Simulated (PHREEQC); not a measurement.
Make-up at 40 °C: 1.1 mmol/kgw NH4HF2, 1.7 mmol/kgw H2SiF6, 30 mmol/kgw H3BO3 and 1.9 mmol/kgw HCl. Closed to the air; pH follows from the charge balance.

Computed with PHREEQC (ion-association model, wateq4f.dat).

Problem. Give the saturation index SI = log(IAP/K) of Chalcedony (SiO2), SiO2(a) (SiO2), Quartz (SiO2), before anything precipitates. Which could form?

Solution. Chalcedony +0.59; SiO2(a) -0.20; Quartz +0.97. Supersaturated: Chalcedony, Quartz. (pH 2.43.)

Constants without temperature data keep their 25 °C values here. SiF6-2 is the database's only silicon fluoride. Real BF4- forms and hydrolyses slowly; the run takes it at equilibrium.
